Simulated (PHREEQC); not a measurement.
NaOH is added in steps, without added water, to 1 kg of water holding 0.0034 mol HF, 0.12 mol (CH3)4NF and 2.8e-06 mol H4SiO4, at 25 °C. Oxygen is held at 0.21 atm. CO2 from the air is kept out. Nothing may precipitate in this run.

Base run: PHREEQC, ion-association model, wateq4f.dat. Each further column changes one thing. The table gives H4SiO4 (mol/kgw).

| NaOH added (mol) | base | HF replaced by CsF at the same molality | H4SiO4 replaced by Na2SiO3 at the same molality | (CH3)4NF replaced by KF at the same molality | solids may form |
|---|---|---|---|---|---|
| 0 | 1.35e-11 | 2.73e-6 | 1.35e-11 | 1.35e-11 | 1.35e-11 |
| 0.00125 | 8.28e-11 | 1.40e-7 | 8.37e-11 | 8.28e-11 | 8.28e-11 |
| 0.00275 | 1.01e-8 | 6.43e-8 | 1.04e-8 | 1.01e-8 | 1.01e-8 |
| 0.004 | 2.79e-7 | 4.39e-8 | 2.76e-7 | 2.79e-7 | 2.79e-7 |
| 0.00525 | 9.54e-8 | 3.32e-8 | 9.51e-8 | 9.54e-8 | 9.54e-8 |
| 0.00675 | 5.27e-8 | 2.55e-8 | 5.26e-8 | 5.27e-8 | 5.27e-8 |
| 0.008 | 3.80e-8 | 2.12e-8 | 3.80e-8 | 3.80e-8 | 3.80e-8 |

(CH3)4N+ isn't in the database: it is added as a free cation with an ion size of 4 Å. SiF6-2 is the database's only silicon fluoride. Solids allowed in the column 'solids may form': SiO2(a).
